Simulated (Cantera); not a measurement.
# Adiabatic ignition

An adiabatic, constant-volume homogeneous reactor starts with CH₄ : O₂ : N₂ = 1 : 1.54 : 14 (molar parts), equivalence ratio 1.3, at 1675 K and 20.0 bar.

Computed with Cantera and GRI-Mech 3.0 (53 species, 325 reactions). The pressure lies above the range GRI-Mech 3.0 was tuned for (to about 10 atm).

```
t (s)     T (K)  P (bar)     x CH₄      x O₂    x HO₂     x H₂O    x CH₂O   x H₂O₂
--------  -----  -------  --------  --------  -------  --------  --------  -------
8.00e-6    1675     20.0    0.0601    0.0930  8.46e-6  0.000163   9.03e-5  2.41e-7
2.08e-5    1682     20.1    0.0585    0.0921  2.11e-5   0.00114  0.000523  7.07e-7
5.43e-5    2577     32.0   4.71e-8   0.00377  9.47e-6    0.0888   2.98e-8  6.58e-7
0.000141   2740     33.7  4.51e-12  0.000194  3.15e-7    0.0952   9.59e-9  8.69e-8
0.000368   2736     33.7  4.75e-12  0.000184  3.00e-7    0.0950   9.71e-9  8.40e-8
0.000960   2735     33.7  4.84e-12  0.000181  2.95e-7    0.0949   9.76e-9  8.30e-8
0.00250    2735     33.7  4.84e-12  0.000181  2.95e-7    0.0949   9.76e-9  8.29e-8
0.00651    2735     33.7  4.84e-12  0.000181  2.95e-7    0.0949   9.76e-9  8.29e-8
0.0170     2735     33.7  4.84e-12  0.000181  2.95e-7    0.0949   9.76e-9  8.29e-8
0.0442     2735     33.7  4.84e-12  0.000181  2.95e-7    0.0949   9.76e-9  8.29e-8
0.115      2735     33.7  4.84e-12  0.000181  2.95e-7    0.0949   9.76e-9  8.29e-8
0.300      2735     33.7  4.84e-12  0.000181  2.95e-7    0.0949   9.76e-9  8.29e-8
```
x: mole fraction; the columns are a selection and need not sum to one.

```yaml
time_of_steepest_temperature_rise: 53.7 µs
temperature at 0.300 s: 2735 K
equilibrium_temperature: 2735 K
x(CH₄) at 0.300 s: 4.84e-12 (gas-phase equilibrium 5.50e-12)
x(O₂) at 0.300 s: 0.000181 (gas-phase equilibrium 0.000181)
x(HO₂) at 0.300 s: 2.95e-7 (gas-phase equilibrium 2.95e-7)
```
